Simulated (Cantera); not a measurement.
**Silicon etching in halogen gases: Si + HBr + H₂**

A closed system holds: 1 mol Si, 3.6 mol HBr, 0.25 mol H₂, held at 0.0100 bar.

These are equilibrium values from Cantera (NASA tables, ideal gas, pure condensed phases), not measurements of a reactor. Candidate condensed phases: Br₂, Si; 19 gas species. The tables' values for SiBr₃, SiBr are old estimates; treat these amounts as uncertain. The numbers say what is thermodynamically allowed, not how fast it happens.

```
T (K)  log p H₂  log p HBr  log p SiBr₂  log p SiBr₄  log p Br  log p SiBr₃  n Si(s)
-----  --------  ---------  -----------  -----------  --------  -----------  -------
1200      -2.29      -2.70        -2.89        -2.86     -5.64        -3.79   0.0321
1250      -2.33      -2.61        -2.77        -3.01     -5.27        -3.75        0
1300      -2.37      -2.53        -2.71        -3.19     -4.92        -3.76        0
1350      -2.41      -2.47        -2.67        -3.41     -4.61        -3.80        0
1400      -2.44      -2.44        -2.64        -3.66     -4.35        -3.87        0
1450      -2.46      -2.42        -2.62        -3.94     -4.13        -3.96        0
1500      -2.47      -2.41        -2.61        -4.23     -3.93        -4.06        0
1550      -2.47      -2.42        -2.60        -4.53     -3.76        -4.17        0
1600      -2.47      -2.42        -2.60        -4.82     -3.60        -4.28        0
1650      -2.47      -2.43        -2.60        -5.11     -3.46        -4.39        0
```
log p: log10 of the partial pressure in bar; n: condensed amount in mol.

At 1200 K the condensed part is Si(s). From 1250 K to 1650 K nothing is condensed. The main Si-bearing gas is SiBr₄ at 1200 K and SiBr₂ at 1650 K.
